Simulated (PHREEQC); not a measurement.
Polishing slurry liquid: speciation

A solution holds 0.079 mol H2SO4, 0.19 mol Fe(NO3)3 and 4.8e-05 mol H3BO3 per kg of water, at 25 °C. Closed to the air; pH follows from the charge balance.

All values are PHREEQC results (ion-association model, phreeqc.dat), not measurements.

**Question.** Give the saturation index SI = log(IAP/K) of Hematite (Fe2O3), Goethite (FeOOH), Fe(OH)3(a) (Fe(OH)3), before anything precipitates. Which could form?

**Answer.** Hematite +5.79; Goethite +1.89; Fe(OH)3(a) -4.01. Supersaturated: Hematite, Goethite. (pH 1.00.)

The ionic strength is past about 0.7 mol/kgw, beyond the range of this activity model, so the values are rough.

A positive SI says that a solid can form, not how fast.
